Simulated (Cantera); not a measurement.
Feed: 1 mol CHF3, 0.28 mol F2, equilibrated at 1.33 mbar.

Equilibrium computed with Cantera from the NASA thermochemical tables; the gas is ideal and each condensed phase is pure. Candidate condensed phases: C, C6H6, C7H8, C8H18; 95 gas species. Gases not in the tables: C2F6 and larger saturated fluorocarbons. Rates play no part. All values below are at 1925 °C.

Base state: HF 0.370, F 0.369, CF2 0.226, CF4 0.0279, CF 0.00415, CF3 0.00350, H 1.99e-5 (mole fractions); condensed: C(graphite).

Task: What changes in the equilibrium state with this change: pressure from 1.33 mbar to 3.00 Pa?

Result: 
```
species            before     after
----------------  -------  --------
F                   0.369     0.689
HF                  0.370     0.285
CF2                 0.226    0.0177
CF4                0.0279   3.87e-6
CF3               0.00350   1.15e-5
C3                1.74e-6   7.73e-5
C                 1.11e-6   4.91e-5
H                 1.99e-5  0.000366
CF                0.00415   0.00774
C(graphite), mol    0.293     0.910
```
